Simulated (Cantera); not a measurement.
Source: NASA polynomial tables (part measured, part estimated), evaluated in Cantera. Values are per mole of reaction as written; species without (g) are pure solids or liquids, kept so even where they would boil at 1 bar. VN, VO: taken at fixed stoichiometry.

V2O3 + VN = 3 VO + N(g), with ΔH° = 613.3 kJ and ΔS° = 135.1 J/K at 300 K.

How far is the shortcut ΔG° ≈ ΔH°(300 K) − T·ΔS°(300 K) from the full temperature-dependent value at 450, 550, 650, 750, 850, 950, 1050, 1150, 1250 K?


```csv
T (K),shortcut (kJ),full (kJ),difference (kJ),difference in log10 K
450,552.5,552.1,0.4,-0.04
550,539.0,538.1,0.9,-0.08
650,525.5,524.0,1.4,-0.12
750,511.9,509.8,2.1,-0.15
850,498.4,495.5,2.9,-0.18
950,484.9,481.1,3.8,-0.21
1050,471.4,466.6,4.8,-0.24
1150,457.9,452.0,5.9,-0.27
1250,444.4,437.3,7.1,-0.30
```
The shortcut ignores the heat-capacity change of the reaction.
